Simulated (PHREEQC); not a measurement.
Part of a PHREEQC output (ion-association model, phreeqc.dat) (species under 1e-09 mol/kgw left out):

```
Initial solution 1.

-----------------------------Solution composition------------------------------

	Elements           Molality       Moles

	Cl                1.600e-03   1.600e-03
	K                 1.600e-03   1.600e-03
	S(6)              1.300e-02   1.300e-02
	Zn                1.300e-02   1.300e-02

----------------------------Description of solution----------------------------

                                       pH  =   5.715      Charge balance
                                       pe  =   4.000
    Specific Conductance (µS/cm,  25°C)  = 2012
                        Density (g/cm³)  =   1.00367
                               Volume (L)  =   0.99856
                        Activity of water  =   1.000
                 Ionic strength (mol/kgw)  =   3.667e-02
                       Mass of water (kg)  =   1.000e+00
                 Total alkalinity (eq/kg)  =   1.006e-13
                       Temperature (°C)  =  25.00
                           Pressure (atm)  = 100.00
                  Electrical balance (eq)  =  -2.203e-11
 Percent error, 100*(Cat-|An|)/(Cat+|An|)  =  -0.00
                               Iterations  =   5
                                  Total H  = 1.110124e+02
                                  Total O  = 5.555822e+01

----------------------------Distribution of species----------------------------

                                               Log       Log       Log    mole V
   Species          Molality    Activity  Molality  Activity     Gamma  cm³/mol

   H+              2.224e-06   1.928e-06    -5.653    -5.715    -0.062      0.00
   OH-             6.880e-09   5.727e-09    -8.162    -8.242    -0.080     -3.56
   H2O             5.551e+01   9.996e-01     1.744    -0.000     0.000     17.99
Cl            1.600e-03
   Cl-             1.580e-03   1.319e-03    -2.801    -2.880    -0.079     18.28
   ZnCl+           1.946e-05   1.627e-05    -4.711    -4.789    -0.078    -13.45
   ZnOHCl          1.048e-07   1.057e-07    -6.979    -6.976     0.004     (0)
   ZnCl2           1.504e-08   1.517e-08    -7.823    -7.819     0.004    102.01
K             1.600e-03
   K+              1.556e-03   1.297e-03    -2.808    -2.887    -0.079      9.46
   KSO4-           4.396e-05   3.720e-05    -4.357    -4.430    -0.073     34.07
S(6)          1.300e-02
   SO4-2           8.425e-03   4.249e-03    -2.074    -2.372    -0.297     14.66
   ZnSO4           3.869e-03   3.902e-03    -2.412    -2.409     0.004     21.71
   Zn(SO4)2-2      3.305e-04   1.641e-04    -3.481    -3.785    -0.304    -12.29
   KSO4-           4.396e-05   3.720e-05    -4.357    -4.430    -0.073     34.07
   HSO4-           8.555e-07   7.182e-07    -6.068    -6.144    -0.076     40.21
Zn            1.300e-02
   Zn+2            8.778e-03   4.442e-03    -2.057    -2.352    -0.296    -24.03
   ZnSO4           3.869e-03   3.902e-03    -2.412    -2.409     0.004     21.71
   Zn(SO4)2-2      3.305e-04   1.641e-04    -3.481    -3.785    -0.304    -12.29
   ZnCl+           1.946e-05   1.627e-05    -4.711    -4.789    -0.078    -13.45
   ZnOH+           2.936e-06   2.465e-06    -5.532    -5.608    -0.076     (0)
   ZnOHCl          1.048e-07   1.057e-07    -6.979    -6.976     0.004     (0)
   Zn(OH)2         1.565e-08   1.578e-08    -7.805    -7.802     0.004     (0)
   ZnCl2           1.504e-08   1.517e-08    -7.823    -7.819     0.004    102.01

------------------------------Saturation indices-------------------------------

  Phase               SI** log IAP   log K(298 K, 100 atm)

  H2(g)           -19.48    -22.63   -3.15  H2
  H2O(g)           -1.47     -0.00    1.47  H2O
  O2(g)           -44.26    -47.21   -2.95  O2
  Sylvite          -6.68     -5.77    0.92  KCl
  Zn(OH)2(e)       -2.40      9.08   11.48  Zn(OH)2

**For a gas, SI = log10(fugacity). Fugacity = pressure * phi / 1 atm.
  For ideal gases, phi = 1.
```

**Question.** What share of the K does its main species hold, and what mean charge does dissolved K carry?

**Answer.** K+ holds 97 % of the K; over all its species the charge per K is 0.95.

Precipitation was switched off in this run. Complexes and solids missing from the database can't appear. Under pressure, the constants of complexes without a molar volume in the database are unreliable. Rows of some solids may be left out of the saturation table. The pe isn't typed and stays at its default of 4, so the indices of metals, sulfur and redox gases mean little. Solids without a molar volume get a wrong pressure term in the table.
